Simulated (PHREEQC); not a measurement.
Predominance of Fe at 25 °C: total Fe 0.0002 mol/kgw, in an inert sodium salt; pH is set by adding NaOH or an inert acid, and the ionic strength runs from 0.0017 to 0.62 mol/kgw over the map. No CO2 enters from the air. The second axis is log10 of total P in mol/kgw; Fe is present as Fe(3), under 0.21 atm of O2. Only these solids could form: Hematite, Strengite.  Each point names the form that holds most of the Fe.

Equilibrium calculation in PHREEQC: ion-association model, wateq4f.dat.

```
log total P | pH from 1 to 13 in steps of 0.75
  -1.2 | 2 3 3 3 1 1 1 1 1 1 1 1 1 1 1 1 1
 -1.53 | 2 3 3 1 1 1 1 1 1 1 1 1 1 1 1 1 1
 -1.87 | 2 3 3 1 1 1 1 1 1 1 1 1 1 1 1 1 1
  -2.2 | 2 3 1 1 1 1 1 1 1 1 1 1 1 1 1 1 1
 -2.53 | 2 1 1 1 1 1 1 1 1 1 1 1 1 1 1 1 1
 -2.87 | 2 1 1 1 1 1 1 1 1 1 1 1 1 1 1 1 1
  -3.2 | 2 1 1 1 1 1 1 1 1 1 1 1 1 1 1 1 1
 -3.53 | 2 1 1 1 1 1 1 1 1 1 1 1 1 1 1 1 1
 -3.87 | 1 1 1 1 1 1 1 1 1 1 1 1 1 1 1 1 1
  -4.2 | 1 1 1 1 1 1 1 1 1 1 1 1 1 1 1 1 1
 -4.53 | 1 1 1 1 1 1 1 1 1 1 1 1 1 1 1 1 1
 -4.87 | 1 1 1 1 1 1 1 1 1 1 1 1 1 1 1 1 1
  -5.2 | 1 1 1 1 1 1 1 1 1 1 1 1 1 1 1 1 1
```

Key: 1 = Hematite (solid), 2 = FeH2PO4+2, 3 = Strengite (solid).

Phases and species missing from the database can't appear, and slow reactions may keep a real system off this map. H3PO4, which wateq4f.dat lacks, is added to it with the constant of phreeqc.dat.
